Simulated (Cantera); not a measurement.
What does this Cantera script print?

```python
import numpy as np
import cantera as ct

gas_names = """
    C CF CF2 CF3 CF4 CH CHF3 CH2 CH2F2 CH3 CH3F CH4 C2 C2F2 C2F4 C2H C2HF C2H2,acetylene C2H2,vinylidene
    C2H3,vinyl C2H4 C2H5 C2H6 C3 C3H3,propargyl C3H4,allene C3H4,propyne C3H4,cyclo- C3H5,allyl
    C3H6,propylene C3H6,cyclo- C3H7,n-propyl C3H7,i-propyl C3H8 C4 C4H2 C4H4,1,3-cyclo- C4H6,butadiene
    C4H6,2-butyne C4H6,cyclo- C4H8,1-butene C4H8,cis2-buten C4H8,tr2-butene C4H8,isobutene C4H8,cyclo-
    C4H9,n-butyl C4H9,i-butyl C4H9,s-butyl C4H9,t-butyl C4H10,isobutane C4H10,n-butane C5 C5H6,1,3cyclo-
    C5H8,cyclo- C5H10,1-pentene C5H10,cyclo- C5H11,pentyl C5H11,t-pentyl C5H12,n-pentane C5H12,i-pentane
    CH3C(CH3)2CH3 C6H2 C6H5,phenyl C6H6 C6H10,cyclo- C6H12,1-hexene C6H12,cyclo- C6H13,n-hexyl
    C7H7,benzyl C7H8 C7H14,1-heptene C7H15,n-heptyl C7H16,n-heptane C8H8,styrene C8H10,ethylbenz
    C8H16,1-octene C8H17,n-octyl C8H18,isooctane C8H18,n-octane C9H19,n-nonyl C10H8,naphthale
    C10H21,n-decyl C12H9,o-bipheny C12H10,bipheny F F2 H HF H2 H2F2 H3F3 H4F4 H5F5 H6F6 H7F7 Si SiC SiC2
    SiC4H12 SiF SiF2 SiF3 SiF4 SiH SiHF3 SiH2 SiH2F2 SiH3 SiH3F SiH4 Si2 Si2C Si3
""".split()
cond_names = """
    C(gr) C6H6(L) C7H8(L) C8H18(L),n-octa Si(cr) Si(L) SiC(b)
""".split()


def load(file, names, dense=False):
    # The tables refer to 1 bar. Condensed volumes are neglected.
    table = {s.name: s for s in ct.Species.list_from_file(file)}
    out = []
    for n in names:
        d = dict(table[n].input_data)
        d["thermo"] = dict(d["thermo"], **{"reference-pressure": 1e5})
        if dense:
            d["equation-of-state"] = {"model": "constant-volume", "density": "1e6 g/cm^3"}
        out.append(ct.Species.from_dict(d))
    return out


gas = ct.Solution(thermo="ideal-gas", species=load("nasa_gas.yaml", gas_names))
cond = {s.name: ct.Solution(thermo="fixed-stoichiometry", species=[s], name=s.name)
        for s in load("nasa_condensed.yaml", cond_names, dense=True)}
atoms = {
    'CH2F2': {'C': 1, 'H': 2, 'F': 2},
    'Si': {'Si': 1},
    'H2': {'H': 2},
}
top_T = {'C(gr)': 4500, 'SiC(b)': 3050}  # K; cautious upper limits of use, not melting points


def equilibrate(T, P, feed):
    n = {}
    for name, mol in feed.items():
        for a, k in atoms[name].items():
            n[a] = n.get(a, 0.0) + k * mol
    gas.TPX = T, P, n
    mass = sum(n.values()) * gas.mean_molecular_weight
    gas.equilibrate("TP")
    valid = [c for c in cond.values() if c.min_temp <= T <= top_T.get(c.name, c.max_temp)]
    mix = ct.Mixture([(gas, mass / gas.mean_molecular_weight)] + [(c, 0.0) for c in valid])
    mix.T, mix.P = T, P
    mix.equilibrate("TP", solver="vcs", rtol=1e-11, max_steps=5000)
    return mix


results = []
T = 2623  # K
P = 2.1  # Pa
for m in [0.0067, 0.013, 0.027, 0.055, 0.11, 0.22, 0.45]:
    feed = {'CH2F2': 1, 'Si': m, 'H2': 3.8}  # mol
    mix = equilibrate(T, P, feed)
    results.append((T, P, feed, dict(zip(mix.species_names, mix.species_moles))))
    x = sorted(zip(gas.X, gas.species_names), reverse=True)
    print(f"T = {T:g} K  P = {P:g} Pa  n(Si) = {m:g} mol  gas = {mix.phase_moles(0):.4g} mol")
    print("   x: " + "  ".join(f"{s} {v:.3e}" for v, s in x if v > 1e-06))
    print("   condensed (mol): " + ("  ".join(f"{mix.phase(i).name} {mix.phase_moles(i):.4g}"
          for i in range(1, mix.n_phases) if mix.phase_moles(i) > 1e-12) or "none"))
```

It prints:

```
T = 2623 K  P = 2.1 Pa  n(Si) = 0.0067 mol  gas = 10.51 mol
   x: H 7.559e-01  HF 1.435e-01  F 4.548e-02  C3 2.145e-02  C 2.093e-02  H2 6.763e-03  C2 3.837e-03  CF 1.122e-03  Si 4.742e-04  C2H 3.428e-04  SiF 6.544e-05  SiF2 4.820e-05  SiC2 4.788e-05  C2H2,acetylene 3.334e-05  C5 2.959e-05  C4 1.127e-05  CH 7.218e-06  SiF3 1.399e-06  CF2 1.145e-06
   condensed (mol): none
T = 2623 K  P = 2.1 Pa  n(Si) = 0.013 mol  gas = 10.52 mol
   x: H 7.556e-01  HF 1.433e-01  F 4.543e-02  C3 2.141e-02  C 2.092e-02  H2 6.758e-03  C2 3.832e-03  CF 1.120e-03  Si 9.200e-04  C2H 3.423e-04  SiF 1.268e-04  SiF2 9.331e-05  SiC2 9.277e-05  C2H2,acetylene 3.327e-05  C5 2.950e-05  C4 1.124e-05  CH 7.211e-06  SiF3 2.706e-06  CF2 1.142e-06
   condensed (mol): none
T = 2623 K  P = 2.1 Pa  n(Si) = 0.027 mol  gas = 10.53 mol
   x: H 7.550e-01  HF 1.428e-01  F 4.532e-02  C3 2.133e-02  C 2.089e-02  H2 6.747e-03  C2 3.822e-03  Si 1.910e-03  CF 1.116e-03  C2H 3.411e-04  SiF 2.626e-04  SiF2 1.928e-04  SiC2 1.921e-04  C2H2,acetylene 3.313e-05  C5 2.930e-05  C4 1.118e-05  CH 7.196e-06  SiF3 5.577e-06  CF2 1.135e-06
   condensed (mol): none
T = 2623 K  P = 2.1 Pa  n(Si) = 0.055 mol  gas = 10.56 mol
   x: H 7.537e-01  HF 1.419e-01  F 4.510e-02  C3 2.116e-02  C 2.083e-02  H2 6.725e-03  Si 3.888e-03  C2 3.802e-03  CF 1.108e-03  SiF 5.320e-04  SiC2 3.889e-04  SiF2 3.887e-04  C2H 3.387e-04  C2H2,acetylene 3.284e-05  C5 2.892e-05  SiF3 1.119e-05  C4 1.106e-05  CH 7.165e-06  SiC 1.693e-06  CF2 1.121e-06
   condensed (mol): none
T = 2623 K  P = 2.1 Pa  n(Si) = 0.11 mol  gas = 10.61 mol
   x: H 7.513e-01  HF 1.402e-01  F 4.469e-02  C3 2.083e-02  C 2.072e-02  Si 7.763e-03  H2 6.682e-03  C2 3.762e-03  CF 1.092e-03  SiF 1.053e-03  SiC2 7.685e-04  SiF2 7.619e-04  C2H 3.341e-04  C2H2,acetylene 3.229e-05  C5 2.817e-05  SiF3 2.173e-05  C4 1.083e-05  CH 7.104e-06  SiC 3.363e-06  CF2 1.095e-06
   condensed (mol): none
T = 2623 K  P = 2.1 Pa  n(Si) = 0.22 mol  gas = 10.71 mol
   x: H 7.464e-01  HF 1.368e-01  F 4.389e-02  C 2.051e-02  C3 2.019e-02  Si 1.547e-02  H2 6.595e-03  C2 3.685e-03  SiF 2.061e-03  SiC2 1.500e-03  SiF2 1.465e-03  CF 1.061e-03  C2H 3.251e-04  SiF3 4.103e-05  C2H2,acetylene 3.122e-05  C5 2.674e-05  C4 1.039e-05  CH 6.985e-06  SiC 6.634e-06  SiH 1.273e-06  CF2 1.045e-06
   condensed (mol): none
T = 2623 K  P = 2.1 Pa  n(Si) = 0.45 mol  gas = 10.92 mol
   x: H 7.361e-01  HF 1.301e-01  F 4.233e-02  Si 3.141e-02  C 2.007e-02  C3 1.893e-02  H2 6.414e-03  SiF 4.034e-03  C2 3.529e-03  SiC2 2.917e-03  SiF2 2.766e-03  CF 1.002e-03  C2H 3.071e-04  SiF3 7.473e-05  C2H2,acetylene 2.908e-05  C5 2.401e-05  SiC 1.318e-05  C4 9.533e-06  CH 6.742e-06  SiH 2.548e-06
   condensed (mol): none
```

Equilibrium computed with Cantera from the NASA thermochemical tables; the gas is ideal and each condensed phase is pure. The tables' values for SiF, SiF2, SiF3 are old estimates; treat these amounts as uncertain.
